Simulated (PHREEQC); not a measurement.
Part of a PHREEQC output (ion-association model, wateq4f.dat) (species under 1e-09 mol/kgw left out):

```
Initial solution 1.

-----------------------------Solution composition------------------------------

	Elements           Molality       Moles

	B                 5.400e-03   5.400e-03
	Cl                7.480e-04   7.480e-04
	Cu(2)             2.700e-03   2.700e-03
	F                 2.160e-02   2.160e-02
	Na                7.480e-04   7.480e-04

----------------------------Description of solution----------------------------

                                       pH  =   2.977      Charge balance
                                       pe  =   4.000
                        Activity of water  =   1.000
                 Ionic strength (mol/kgw)  =   9.864e-03
                       Mass of water (kg)  =   1.000e+00
                 Total alkalinity (eq/kg)  =  -1.620e-02
                       Temperature (°C)  =  20.00
                  Electrical balance (eq)  =   5.956e-13
 Percent error, 100*(Cat-|An|)/(Cat+|An|)  =   0.00
                               Iterations  =  13
                                  Total H  = 1.110204e+02
                                  Total O  = 5.551020e+01

----------------------------Distribution of species----------------------------

                                               Log       Log       Log    mole V
   Species          Molality    Activity  Molality  Activity     Gamma  cm³/mol

   H+              1.154e-03   1.055e-03    -2.938    -2.977    -0.039      0.00
   H2O             5.551e+01   9.997e-01     1.744    -0.000     0.000     18.05
B             5.400e-03
   BF4-            3.711e-03   3.335e-03    -2.430    -2.477    -0.046     (0)
   H3BO3           1.055e-03   1.057e-03    -2.977    -2.976     0.001     (0)
   BF3OH-          4.485e-04   4.030e-04    -3.348    -3.395    -0.046     (0)
   BF2(OH)2-       1.847e-04   1.660e-04    -3.733    -3.780    -0.046     (0)
   BF(OH)3-        8.487e-07   7.626e-07    -6.071    -6.118    -0.046     (0)
Cl            7.480e-04
   Cl-             7.452e-04   6.719e-04    -3.128    -3.173    -0.045     (0)
   CuCl+           2.791e-06   2.519e-06    -5.554    -5.599    -0.044     (0)
Cu(2)         2.700e-03
   Cu+2            2.632e-03   1.787e-03    -2.580    -2.748    -0.168     (0)
   CuF+            6.568e-05   5.932e-05    -4.183    -4.227    -0.044     (0)
   CuCl+           2.791e-06   2.519e-06    -5.554    -5.599    -0.044     (0)
   CuOH+           1.875e-08   1.693e-08    -7.727    -7.771    -0.044     (0)
F             2.160e-02
   BF4-            3.711e-03   3.335e-03    -2.430    -2.477    -0.046     (0)
   HF              2.761e-03   2.767e-03    -2.559    -2.558     0.001     (0)
   F-              2.121e-03   1.911e-03    -2.674    -2.719    -0.045     (0)
   BF3OH-          4.485e-04   4.030e-04    -3.348    -3.395    -0.046     (0)
   BF2(OH)2-       1.847e-04   1.660e-04    -3.733    -3.780    -0.046     (0)
   CuF+            6.568e-05   5.932e-05    -4.183    -4.227    -0.044     (0)
   H2F2            2.380e-05   2.385e-05    -4.624    -4.623     0.001     (0)
   HF2-            2.159e-05   1.946e-05    -4.666    -4.711    -0.045     (0)
   BF(OH)3-        8.487e-07   7.626e-07    -6.071    -6.118    -0.046     (0)
   NaF             7.416e-07   7.432e-07    -6.130    -6.129     0.001     (0)
Na            7.480e-04
   Na+             7.473e-04   6.757e-04    -3.127    -3.170    -0.044     (0)
   NaF             7.416e-07   7.432e-07    -6.130    -6.129     0.001     (0)

------------------------------Saturation indices-------------------------------

  Phase               SI** log IAP   log K(293 K,   1 atm)

  Atacamite        -7.31      0.26    7.57  Cu2(OH)3Cl
  Cu(OH)2          -5.63      3.21    8.83  Cu(OH)2
  CuF2             -7.73     -8.19   -0.45  CuF2
  CuF2:2H2O        -3.68     -8.19   -4.50  CuF2:2H2O
  H2(g)           -13.95    -17.08   -3.13  H2
  H2O(g)           -1.64     -0.00    1.64  H2O
  Halite           -7.91     -6.34    1.57  NaCl
  Melanothallite  -12.98     -9.09    3.88  CuCl2
  O2(g)           -57.00    -59.86   -2.85  O2
  Tenorite         -4.61      3.21    7.81  CuO

**For a gas, SI = log10(fugacity). Fugacity = pressure * phi / 1 atm.
  For ideal gases, phi = 1.
```

Question: What share of the F does its main species hold, and what mean charge does dissolved F carry?

Answer: BF4- holds 69 % of the F; over all its species the charge per F is -0.30.

This is a speciation only: nothing precipitates in the calculation. Real BF4- forms and hydrolyses slowly; the run takes it at equilibrium. Rows of some solids may be left out of the saturation table. The pe isn't typed and stays at its default of 4, so the indices of metals, sulfur and redox gases mean little.
